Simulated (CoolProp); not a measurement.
CF3OCH3 (HFE-143m) at 298.15 K and 7.2 MPa is throttled through a valve to 1.81 MPa with no heat exchange. Each further row changes one setting.

Computed with CoolProp (reference Helmholtz-energy equation of state, Akasaka 2012).

```json
[
 {"case": "as stated", "temperature change (K)": "+0.6", "final phase": "liquid", "final density (kg/m³)": "1100"},
 {"case": "outlet pressure 0.543 MPa", "temperature change (K)": "-1.9", "final phase": "two-phase, vapour fraction 0.021", "final density (kg/m³)": "589"},
 {"case": "outlet pressure 2.35 MPa", "temperature change (K)": "+0.5", "final phase": "liquid", "final density (kg/m³)": "1100"}
]
```
